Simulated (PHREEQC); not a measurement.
Predominance of Pb at 40 °C: total Pb 2e-05 mol/kgw, in an inert sodium salt; pH is set by adding NaOH or an inert acid, and the ionic strength runs from 0.10 to 0.62 mol/kgw over the map. No CO2 enters from the air. The second axis is log10 of total S(6) in mol/kgw; Pb is present as Pb, under 0.21 atm of O2. The run lets Litharge, Anglesite, Larnakite precipitate or redissolve, and no other solid.  Each point names the form that holds most of the Pb.

All values are PHREEQC results (ion-association model, wateq4f.dat), not measurements.

```
log total S(6) | pH from 1 to 9 in steps of 0.5
  -0.9 | A  C  C  C  C  C  C  C  C  C  C  C  B  B  B  B  B
 -1.23 | A  A  C  C  C  C  C  C  C  C  C  C  B  B  B  B  B
 -1.57 | A  A  A  A  A  A  A  A  A  A  A  A  B  B  B  B  B
  -1.9 | A  A  A  A  A  A  A  A  A  A  A  A  B  B  B  B  B
 -2.23 | A  A  A  A  A  A  A  A  A  A  A  A  B  B  B  B  B
 -2.57 | A  A  A  A  A  A  A  A  A  A  A  A  B  B  B  B  B
  -2.9 | A  A  A  A  A  A  A  A  A  A  A  A  B  B  B  B  B
 -3.23 | A  A  A  A  A  A  A  A  A  A  A  A  A  B  B  B  B
 -3.57 | A  A  A  A  A  A  A  A  A  A  A  A  A  B  B  B  B
  -3.9 | A  A  A  A  A  A  A  A  A  A  A  A  A  B  B  B  B
 -4.23 | A  A  A  A  A  A  A  A  A  A  A  A  A  A  B  B  B
 -4.57 | A  A  A  A  A  A  A  A  A  A  A  A  A  A  B  B  B
  -4.9 | A  A  A  A  A  A  A  A  A  A  A  A  A  A  A  D  D
```

Key: A = Pb+2, B = Larnakite (solid), C = PbSO4 (aq), D = PbOH+.

Phases and species missing from the database can't appear, and slow reactions may keep a real system off this map. At this temperature some constants are extrapolated from 25 °C, and those without enthalpy data are left unchanged.
